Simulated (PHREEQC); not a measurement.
PHREEQC input (ion-association model, wateq4f.dat):

```
SOLUTION 1
  temp 25
  units mol/kgw
  pH 7 charge
  Cl 0.138
  Ca 0.069
  S(6) 0.04018
  Na 0.00036
  Mg 0.04
END
```

Output (species under 1e-12 mol/kgw left out):

```
Initial solution 1.

-----------------------------Solution composition------------------------------

	Elements           Molality       Moles

	Ca                6.900e-02   6.900e-02
	Cl                1.380e-01   1.380e-01
	Mg                4.000e-02   4.000e-02
	Na                3.600e-04   3.600e-04
	S(6)              4.018e-02   4.018e-02

----------------------------Description of solution----------------------------

                                       pH  =   6.742      Charge balance
                                       pe  =   4.000
                        Activity of water  =   0.996
                 Ionic strength (mol/kgw)  =   2.751e-01
                       Mass of water (kg)  =   1.000e+00
                 Total alkalinity (eq/kg)  =   6.983e-17
                       Temperature (°C)  =  25.00
                  Electrical balance (eq)  =  -3.611e-12
 Percent error, 100*(Cat-|An|)/(Cat+|An|)  =  -0.00
                               Iterations  =   7
                                  Total H  = 1.110124e+02
                                  Total O  = 5.566694e+01

----------------------------Distribution of species----------------------------

                                               Log       Log       Log    mole V
   Species          Molality    Activity  Molality  Activity     Gamma  cm³/mol

   H+              2.305e-07   1.811e-07    -6.637    -6.742    -0.105      0.00
   OH-             8.083e-08   5.504e-08    -7.092    -7.259    -0.167     (0)
   H2O             5.551e+01   9.955e-01     1.744    -0.002     0.000     18.07
Ca            6.900e-02
   Ca+2            5.542e-02   1.638e-02    -1.256    -1.786    -0.529     (0)
   CaSO4           1.358e-02   1.447e-02    -1.867    -1.839     0.028     (0)
   CaHSO4+         2.087e-08   1.535e-08    -7.680    -7.814    -0.133     (0)
   CaOH+           2.023e-08   1.494e-08    -7.694    -7.826    -0.132     (0)
Cl            1.380e-01
   Cl-             1.380e-01   9.487e-02    -0.860    -1.023    -0.163     (0)
Mg            4.000e-02
   Mg+2            3.048e-02   9.765e-03    -1.516    -2.010    -0.494     (0)
   MgSO4           9.518e-03   1.014e-02    -2.021    -1.994     0.028     (0)
   MgOH+           2.607e-07   1.949e-07    -6.584    -6.710    -0.126     (0)
Na            3.600e-04
   Na+             3.522e-04   2.565e-04    -3.453    -3.591    -0.138     (0)
   NaSO4-          7.834e-06   5.694e-06    -5.106    -5.245    -0.139     (0)
S(6)          4.018e-02
   SO4-2           1.707e-02   4.430e-03    -1.768    -2.354    -0.586     (0)
   CaSO4           1.358e-02   1.447e-02    -1.867    -1.839     0.028     (0)
   MgSO4           9.518e-03   1.014e-02    -2.021    -1.994     0.028     (0)
   NaSO4-          7.834e-06   5.694e-06    -5.106    -5.245    -0.139     (0)
   HSO4-           1.103e-07   7.798e-08    -6.957    -7.108    -0.151     (0)
   CaHSO4+         2.087e-08   1.535e-08    -7.680    -7.814    -0.133     (0)

------------------------------Saturation indices-------------------------------

  Phase               SI** log IAP   log K(298 K,   1 atm)

  Brucite          -5.37     11.47   16.84  Mg(OH)2
  Epsomite         -2.24     -4.38   -2.14  MgSO4:7H2O
  Gypsum            0.44     -4.14   -4.58  CaSO4:2H2O
  H2(g)           -21.48    -24.63   -3.15  H2
  H2O(g)           -1.51     -0.00    1.51  H2O
  Halite           -6.20     -4.61    1.58  NaCl
  Mirabilite       -8.44     -9.56   -1.11  Na2SO4:10H2O
  O2(g)           -40.22    -43.12   -2.89  O2
  Portlandite     -11.11     11.69   22.80  Ca(OH)2
  Thenardite       -9.36     -9.54   -0.18  Na2SO4

**For a gas, SI = log10(fugacity). Fugacity = pressure * phi / 1 atm.
  For ideal gases, phi = 1.
```

No solid was allowed to form. The solution is supersaturated, for example in Gypsum, so a real one may precipitate; this is no full list. Rows of some solids may be left out of the saturation table. The pe isn't typed and stays at its default of 4, so the indices of metals, sulfur and redox gases mean little.
